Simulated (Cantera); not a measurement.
What does this Cantera script print?

```python
import numpy as np
import cantera as ct

gas = ct.Solution("gri30.yaml")
gas.TPX = 1400, 1000000, {'C2H4': 0.02, 'O2': 0.013, 'N2': 1}
reactor = ct.IdealGasConstPressureReactor(gas, energy="off", clone=False)
net = ct.ReactorNet([reactor])
net.rtol, net.atol = 1e-08, 1e-18
show = ['C2H4', 'O2', 'CH2', 'HO2', 'CO2', 'OH']
times = np.geomspace(3e-06, 60, 11)

steps = ct.SolutionArray(gas, extra=["t"])
rows = []
print(f"{'t/s':>10s}{'T/K':>9s}{'P/Pa':>11s}" + "".join(f"{s:>11s}" for s in show))
for t in times:
    while net.time < t:
        t_next = net.step()
        steps.append(gas.state, t=t_next)
    rows.append([np.interp(t, steps.t, y) for y in (steps.T, steps.P, *steps(*show).X.T)])
    print(f"{t:10.3e}{rows[-1][0]:9.1f}{rows[-1][1]:11.4g}" + "".join(f"{x:11.3e}" for x in rows[-1][2:]))
rate = np.gradient(steps.T, steps.t)
print("integrator steps:", len(steps.t))
if steps.T.max() > steps.T[0] + 200:
    print(f"time of steepest temperature rise: {steps.t[rate.argmax()]:.4e} s")
gas.TPX = 1400, 1000000, {'C2H4': 0.02, 'O2': 0.013, 'N2': 1}
gas.equilibrate("TP")
print(f"equilibrium (TP): T = {gas.T:.1f} K  " + "  ".join(f"{s} {gas[s].X[0]:.3e}" for s in show))
```

It prints:

```
       t/s      T/K       P/Pa       C2H4         O2        CH2        HO2        CO2         OH
 3.000e-06   1400.0      1e+06  1.936e-02  1.258e-02  2.219e-14  1.108e-09  6.889e-14  7.846e-11
 1.611e-05   1400.0      1e+06  1.935e-02  1.258e-02  2.194e-10  2.714e-06  1.383e-09  1.368e-07
 8.656e-05   1400.0      1e+06  9.582e-03  4.231e-03  6.614e-07  1.373e-05  3.379e-04  3.103e-06
 4.650e-04   1400.0      1e+06  6.152e-03  1.222e-03  1.147e-07  1.603e-06  5.604e-04  2.363e-07
 2.498e-03   1400.0      1e+06  3.783e-03  2.584e-04  2.028e-08  1.574e-07  6.691e-04  2.379e-08
 1.342e-02   1400.0      1e+06  1.945e-03  4.026e-05  1.523e-09  9.389e-09  7.262e-04  4.560e-09
 7.207e-02   1400.0      1e+06  1.064e-03  2.869e-06  6.213e-11  3.150e-10  7.821e-04  1.804e-09
 3.871e-01   1400.0      1e+06  9.363e-04  1.748e-10  2.770e-11  1.789e-14  9.603e-04  1.604e-09
 2.079e+00   1400.0      1e+06  9.347e-04  4.169e-16  2.513e-11  7.950e-19  1.585e-03  1.409e-09
 1.117e+01   1400.0      1e+06  8.934e-04  3.888e-16  2.153e-11  7.638e-19  2.120e-03  1.125e-09
 6.000e+01   1400.0      1e+06  8.392e-04  1.899e-16  1.584e-11  3.534e-19  1.604e-03  7.663e-10
integrator steps: 2383
equilibrium (TP): T = 1400.0 K  C2H4 1.044e-04  O2 2.429e-24  CH2 3.316e-12  HO2 1.726e-27  CO2 1.221e-07  OH 5.482e-14
```

Cantera simulation using GRI-Mech 3.0 (53 species, 325 reactions); the numbers are that mechanism's predictions, not measurements. GRI-Mech 3.0 was tuned for natural gas; its chemistry of ethylene as a main component is partial and can be far from experiment. GRI-Mech 3.0 stops at C3 and has no aromatics, soot or wall deposition, so with more carbon than oxygen in the feed, carbon stays in small species such as C2H2 where larger ones or solid carbon would form.
